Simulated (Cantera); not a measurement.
A Cantera script and its output.

```python
import numpy as np
import cantera as ct

gas = ct.Solution("gri30.yaml")
gas.TPX = 1050, 500000, {'C2H6': 0.013, 'O2': 0.01, 'N2': 1}
reactor = ct.IdealGasConstPressureReactor(gas, energy="off", clone=False)
net = ct.ReactorNet([reactor])
net.rtol, net.atol = 1e-08, 1e-18
show = ['C2H6', 'O2', 'HCN', 'H2', 'CH2O', 'OH', 'NO']
times = np.geomspace(8e-06, 4, 14)

steps = ct.SolutionArray(gas, extra=["t"])
rows = []
print(f"{'t/s':>10s}{'T/K':>9s}{'P/Pa':>11s}" + "".join(f"{s:>11s}" for s in show))
for t in times:
    while net.time < t:
        t_next = net.step()
        steps.append(gas.state, t=t_next)
    rows.append([np.interp(t, steps.t, y) for y in (steps.T, steps.P, *steps(*show).X.T)])
    print(f"{t:10.3e}{rows[-1][0]:9.1f}{rows[-1][1]:11.4g}" + "".join(f"{x:11.3e}" for x in rows[-1][2:]))
rate = np.gradient(steps.T, steps.t)
print("integrator steps:", len(steps.t))
if steps.T.max() > steps.T[0] + 200:
    print(f"time of steepest temperature rise: {steps.t[rate.argmax()]:.4e} s")
gas.TPX = 1050, 500000, {'C2H6': 0.013, 'O2': 0.01, 'N2': 1}
gas.equilibrate("TP")
print(f"equilibrium (TP): T = {gas.T:.1f} K  " + "  ".join(f"{s} {gas[s].X[0]:.3e}" for s in show))
```

It prints:

```
       t/s      T/K       P/Pa       C2H6         O2        HCN         H2       CH2O         OH         NO
 8.000e-06   1050.0      5e+05  1.271e-02  9.775e-03  5.878e-27  3.834e-12  6.279e-13  4.968e-14  1.037e-25
 2.195e-05   1050.0      5e+05  1.271e-02  9.775e-03  4.339e-26  4.503e-11  4.634e-12  1.693e-13  1.334e-24
 6.024e-05   1050.0      5e+05  1.271e-02  9.775e-03  3.095e-25  5.227e-10  3.313e-11  5.353e-13  1.692e-23
 1.653e-04   1050.0      5e+05  1.271e-02  9.775e-03  2.082e-24  4.354e-09  2.354e-10  1.398e-12  1.658e-22
 4.535e-04   1050.0      5e+05  1.271e-02  9.775e-03  1.222e-23  2.543e-08  1.880e-09  3.375e-12  1.219e-21
 1.245e-03   1050.0      5e+05  1.271e-02  9.775e-03  5.429e-23  1.104e-07  1.531e-08  8.435e-12  6.901e-21
 3.415e-03   1050.0      5e+05  1.271e-02  9.774e-03  2.411e-22  4.512e-07  1.044e-07  3.075e-11  5.671e-20
 9.371e-03   1050.0      5e+05  1.270e-02  9.772e-03  2.523e-21  2.342e-06  5.794e-07  1.575e-10  1.088e-18
 2.571e-02   1050.0      5e+05  1.265e-02  9.750e-03  6.839e-20  1.845e-05  2.549e-06  8.490e-10  2.014e-17
 7.056e-02   1050.0      5e+05  1.182e-02  9.425e-03  7.006e-18  2.470e-04  9.690e-06  7.081e-09  6.766e-16
 1.936e-01   1050.0      5e+05  8.934e-04  5.686e-05  3.014e-11  6.302e-03  6.473e-05  5.090e-10  7.769e-12
 5.312e-01   1050.0      5e+05  6.371e-04  3.999e-06  3.079e-11  6.565e-03  8.745e-06  5.079e-11  5.150e-12
 1.458e+00   1050.0      5e+05  4.652e-04  1.570e-07  3.112e-11  6.742e-03  7.475e-07  3.019e-11  4.255e-12
 4.000e+00   1050.0      5e+05  3.314e-04  1.871e-10  3.130e-11  6.960e-03  3.069e-08  2.409e-11  4.780e-12
integrator steps: 2454
equilibrium (TP): T = 1050.0 K  C2H6 3.316e-07  O2 8.369e-27  HCN 8.523e-05  H2 2.569e-02  CH2O 1.292e-09  OH 1.050e-15  NO 1.164e-17
```

Cantera simulation using GRI-Mech 3.0 (53 species, 325 reactions); the numbers are that mechanism's predictions, not measurements.
